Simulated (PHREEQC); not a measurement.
Predominance of Cu at 40 °C: total Cu 2e-05 mol/kgw, in an inert sodium salt; pH is set by adding NaOH or an inert acid, and the ionic strength runs from 0.0011 to 0.40 mol/kgw over the map. No CO2 enters from the air. The second axis is log10 of total C(4) in mol/kgw; Cu is present as Cu(2), under 0.21 atm of O2. Solids allowed: Tenorite, Malachite. Others were left out.  Each point names the form that holds most of the Cu.

The numbers come from PHREEQC with the ion-association model, wateq4f.dat.

```
log total C(4) | pH from 2 to 12 in steps of 0.62
    -1 | B  B  B  B  B  D  D  E  C  C  C  A  A  A  A  A  A
  -1.5 | B  B  B  B  B  B  D  C  C  C  A  A  A  A  A  A  A
    -2 | B  B  B  B  B  B  B  C  C  A  A  A  A  A  A  A  A
  -2.5 | B  B  B  B  B  B  B  C  C  A  A  A  A  A  A  A  A
    -3 | B  B  B  B  B  B  B  C  A  A  A  A  A  A  A  A  A
  -3.5 | B  B  B  B  B  B  B  A  A  A  A  A  A  A  A  A  A
    -4 | B  B  B  B  B  B  B  A  A  A  A  A  A  A  A  A  A
  -4.5 | B  B  B  B  B  B  B  A  A  A  A  A  A  A  A  A  A
    -5 | B  B  B  B  B  B  B  A  A  A  A  A  A  A  A  A  A
  -5.5 | B  B  B  B  B  B  B  A  A  A  A  A  A  A  A  A  A
    -6 | B  B  B  B  B  B  B  A  A  A  A  A  A  A  A  A  A
  -6.5 | B  B  B  B  B  B  B  A  A  A  A  A  A  A  A  A  A
    -7 | B  B  B  B  B  B  B  A  A  A  A  A  A  A  A  A  A
```

Key: A = Tenorite (solid), B = Cu+2, C = Malachite (solid), D = CuHCO3+, E = CuCO3 (aq).

Phases and species missing from the database can't appear, and slow reactions may keep a real system off this map. At this temperature some constants are extrapolated from 25 °C, and those without enthalpy data are left unchanged.
